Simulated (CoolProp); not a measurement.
R1234yf at 252.4 K and 0.0675 MPa flows at 6.6 m/s in a round tube of 6 mm bore and 45 µm roughness, fully developed (64/Re and Nu = 3.66 if laminar; Colebrook and Gnielinski if turbulent). Each further row changes one setting.

Model: reference Helmholtz-energy equation of state, Lemmon 2022, in CoolProp.

```json
[
 {"case": "as stated", "Reynolds number": "14300", "Darcy friction factor": "0.0389", "pressure drop (Pa/m)": "532", "heat-transfer coefficient (W/(m² K))": "101", "mass flow (kg/h)": "2.53"},
 {"case": "velocity 13.2 m/s", "Reynolds number": "28600", "Darcy friction factor": "0.0368", "pressure drop (Pa/m)": "2020", "heat-transfer coefficient (W/(m² K))": "198", "mass flow (kg/h)": "5.06"},
 {"case": "diameter 12 mm", "Reynolds number": "28600", "Darcy friction factor": "0.0314", "pressure drop (Pa/m)": "215", "heat-transfer coefficient (W/(m² K))": "83.8", "mass flow (kg/h)": "10.1"}
]
```

Viscosity comes from a separate model (Bell 2016), an estimate that may be off by 10 % or more. Thermal conductivity comes from a separate model (Perkins 2011).
